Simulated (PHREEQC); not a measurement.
PHREEQC input (ion-association model, phreeqc.dat):

```
SOLUTION 1
  temp 25
  units mmol/kgw
  pH 7 charge
  Na 1.894
  S(6) 0.097
END
```

Output (species under 1e-08 mol/kgw left out):

```
Initial solution 1.

-----------------------------Solution composition------------------------------

	Elements           Molality       Moles

	Na                1.894e-03   1.894e-03
	S(6)              9.700e-05   9.700e-05

----------------------------Description of solution----------------------------

                                       pH  =  11.204      Charge balance
                                       pe  =   4.000
    Specific Conductance (µS/cm,  25°C)  = 431
                        Density (g/cm³)  =   0.99713
                               Volume (L)  =   1.00296
                        Activity of water  =   1.000
                 Ionic strength (mol/kgw)  =   1.989e-03
                       Mass of water (kg)  =   1.000e+00
                 Total alkalinity (eq/kg)  =   1.700e-03
                       Temperature (°C)  =  25.00
                  Electrical balance (eq)  =  -7.011e-12
 Percent error, 100*(Cat-|An|)/(Cat+|An|)  =  -0.00
                               Iterations  =   8
                                  Total H  = 1.110141e+02
                                  Total O  = 5.550830e+01

----------------------------Distribution of species----------------------------

                                               Log       Log       Log    mole V
   Species          Molality    Activity  Molality  Activity     Gamma  cm³/mol

   OH-             1.700e-03   1.617e-03    -2.770    -2.791    -0.022     -4.09
   H2O             5.551e+01   9.999e-01     1.744    -0.000     0.000     18.07
Na            1.894e-03
   Na+             1.893e-03   1.803e-03    -2.723    -2.744    -0.021     -1.46
   NaSO4-          7.508e-07   7.152e-07    -6.124    -6.146    -0.021     13.84
S(6)          9.700e-05
   SO4-2           9.625e-05   7.916e-05    -4.017    -4.101    -0.085     14.56
   NaSO4-          7.508e-07   7.152e-07    -6.124    -6.146    -0.021     13.84

------------------------------Saturation indices-------------------------------

  Phase               SI** log IAP   log K(298 K,   1 atm)

  H2(g)           -30.46    -33.56   -3.10  H2
  H2O(g)           -1.50     -0.00    1.50  H2O
  O2(g)           -22.37    -25.27   -2.89  O2

**For a gas, SI = log10(fugacity). Fugacity = pressure * phi / 1 atm.
  For ideal gases, phi = 1.
```

No solid was allowed to form. Rows of some solids may be left out of the saturation table. The pe isn't typed and stays at its default of 4, so the indices of metals, sulfur and redox gases mean little.
